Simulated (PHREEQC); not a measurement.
PHREEQC input (ion-association model, phreeqc.dat):

```
SOLUTION 1
  temp 25
  pressure 300
  units mol/kgw
  pH 7 charge
  Cl 0.2018
  Zn 0.1
  S(6) 0.002
  Na 0.0018
END
```

Output (species under 1e-12 mol/kgw left out):

```
Initial solution 1.

-----------------------------Solution composition------------------------------

	Elements           Molality       Moles

	Cl                2.018e-01   2.018e-01
	Na                1.800e-03   1.800e-03
	S(6)              2.000e-03   2.000e-03
	Zn                1.000e-01   1.000e-01

----------------------------Description of solution----------------------------

                                       pH  =   2.510      Charge balance
                                       pe  =   4.000
    Specific Conductance (µS/cm,  25°C)  = 17589
                        Density (g/cm³)  =   1.02276
                               Volume (L)  =   0.99137
                        Activity of water  =   0.995
                 Ionic strength (mol/kgw)  =   2.757e-01
                       Mass of water (kg)  =   1.000e+00
                 Total alkalinity (eq/kg)  =  -4.000e-03
                       Temperature (°C)  =  25.00
                           Pressure (atm)  = 300.00
                  Electrical balance (eq)  =   4.055e-16
 Percent error, 100*(Cat-|An|)/(Cat+|An|)  =   0.00
                               Iterations  =   8
                                  Total H  = 1.110164e+02
                                  Total O  = 5.551422e+01

----------------------------Distribution of species----------------------------

                                               Log       Log       Log    mole V
   Species          Molality    Activity  Molality  Activity     Gamma  cm³/mol

   H+              3.923e-03   3.091e-03    -2.406    -2.510    -0.103      0.00
   OH-             6.091e-12   4.169e-12   -11.215   -11.380    -0.165     -2.35
   H2O             5.551e+01   9.950e-01     1.744    -0.002     0.000     17.83
Cl            2.018e-01
   Cl-             1.870e-01   1.301e-01    -0.728    -0.886    -0.158     18.67
   ZnCl+           1.311e-02   9.152e-03    -1.882    -2.038    -0.156    -13.31
   ZnCl2           3.593e-04   3.828e-04    -3.445    -3.417     0.028    101.97
   ZnCl3-          2.958e-04   2.064e-04    -3.529    -3.685    -0.156     13.71
   ZnCl4-2         1.262e-05   3.420e-06    -4.899    -5.466    -0.567    144.49
   ZnOHCl          3.594e-08   3.830e-08    -7.444    -7.417     0.028     (0)
Na            1.800e-03
   Na+             1.798e-03   1.325e-03    -2.745    -2.878    -0.132      0.03
   NaSO4-          2.301e-06   1.679e-06    -5.638    -5.775    -0.137     16.49
S(6)          2.000e-03
   SO4-2           9.741e-04   2.573e-04    -3.011    -3.590    -0.578     15.02
   ZnSO4           9.223e-04   9.828e-04    -3.035    -3.008     0.028     21.71
   HSO4-           7.706e-05   5.693e-05    -4.113    -4.245    -0.132     40.09
   Zn(SO4)2-2      1.213e-05   3.611e-06    -4.916    -5.442    -0.526     -9.37
   NaSO4-          2.301e-06   1.679e-06    -5.638    -5.775    -0.137     16.49
Zn            1.000e-01
   Zn+2            8.528e-02   2.311e-02    -1.069    -1.636    -0.567    -21.90
   ZnCl+           1.311e-02   9.152e-03    -1.882    -2.038    -0.156    -13.31
   ZnSO4           9.223e-04   9.828e-04    -3.035    -3.008     0.028     21.71
   ZnCl2           3.593e-04   3.828e-04    -3.445    -3.417     0.028    101.97
   ZnCl3-          2.958e-04   2.064e-04    -3.529    -3.685    -0.156     13.71
   ZnCl4-2         1.262e-05   3.420e-06    -4.899    -5.466    -0.567    144.49
   Zn(SO4)2-2      1.213e-05   3.611e-06    -4.916    -5.442    -0.526     -9.37
   ZnOHCl          3.594e-08   3.830e-08    -7.444    -7.417     0.028     (0)
   ZnOH+           1.050e-08   7.759e-09    -7.979    -8.110    -0.132     (0)

------------------------------Saturation indices-------------------------------

  Phase               SI** log IAP   log K(298 K, 300 atm)

  H2(g)           -13.07    -16.32   -3.25  H2
  H2O(g)           -1.41     -0.00    1.41  H2O
  Halite           -5.38     -3.76    1.61  NaCl
  O2(g)           -56.96    -60.01   -3.05  O2
  Zn(OH)2(e)       -8.05      3.38   11.43  Zn(OH)2

**For a gas, SI = log10(fugacity). Fugacity = pressure * phi / 1 atm.
  For ideal gases, phi = 1.
```

This is a speciation only: nothing precipitates in the calculation. Species that the database lacks are ignored. Under pressure, the constants of complexes without a molar volume in the database are unreliable. Rows of some solids may be left out of the saturation table. The pe isn't typed and stays at its default of 4, so the indices of metals, sulfur and redox gases mean little. The printed conductance leaves out ions that have no diffusion coefficient in the database. Solids without a molar volume get a wrong pressure term in the table.
